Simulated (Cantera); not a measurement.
Standard-state values (1 bar) from the NASA 1993 polynomials, evaluated with Cantera. Values are per mole of reaction as written; species without (g) are pure solids or liquids, kept so even where they would boil at 1 bar. NbO: taken at fixed stoichiometry.

NO(g) + 3 H(g) + NbO ⇌ NbO2(g) + NH3(g), with ΔH° = -571.6 kJ and ΔS° = -135.6 J/K at 300 K.

How far is the shortcut ΔG° ≈ ΔH°(300 K) − T·ΔS°(300 K) from the full temperature-dependent value at 1825, 1850, 1875, 1900, 1925, 1950 K?


```csv
T (K),shortcut (kJ),full (kJ),difference (kJ),difference in log10 K
1825,-324.2,-246.5,-77.7,2.22
1850,-320.8,-241.3,-79.6,2.25
1875,-317.4,-236.0,-81.4,2.27
1900,-314.0,-230.7,-83.3,2.29
1925,-310.6,-225.5,-85.2,2.31
1950,-307.3,-220.2,-87.1,2.33
```
The shortcut ignores the heat-capacity change of the reaction.
